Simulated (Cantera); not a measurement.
Source: NASA polynomial tables (part measured, part estimated), evaluated in Cantera. Values are per mole of reaction as written; species without (g) are pure solids or liquids, kept so even where they would boil at 1 bar.

### Question
Between 425 and 1025 K, where is each reaction favourable under standard conditions?
- TiCl2 + 2 H(g) = 2 HCl(g) + Ti

### Answer
- TiCl2 + 2 H(g) = 2 HCl(g) + Ti: ΔG° is -142 kJ at 425 K and -178 kJ at 1025 K; it stays negative (K > 1). ΔH° is -128 kJ and ΔS° 49 J/K at 1025 K.
